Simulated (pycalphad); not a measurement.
Source of the numbers: pycalphad with the COST 507 light-alloy database (1999); pressure 1 atm. The database dates from 1999; later assessments differ in places, in temperatures and in the compounds included. Not assessed as a whole: an extrapolation from subsystems, which can miss ternary compounds. Phase fractions are per mole of atoms. Diffusion is slow at the low end, where real alloys seldom reach equilibrium.

Q: Give the equilibrium state of Ti-0.38V-26.86Si (at.%) at 2025 K.

A: LIQUID, fraction 0.675, with 0.56 V, 22.0 Si at.%; SI3TI5, fraction 0.325, with no V, 36.9 Si at.%.

Q: Give the equilibrium state of Ti-0.38V-26.86Si (at.%) at 825 K.

A: SITI3, fraction 0.834, with no V, 25.0 Si at.%; SI3TI5, fraction 0.161, with no V, 37.4 Si at.%; BCC_A2, fraction 0.005, with 70.7 V, 0.44 Si at.%.

Database names, with the compositions (at.%) that they take in these runs: SI3TI5: Ti 63 Si 36; SITI3: Ti 75 Si 25. BCC_A2 is bcc. An entry "none" or "no" means that the model of the phase leaves that element out.
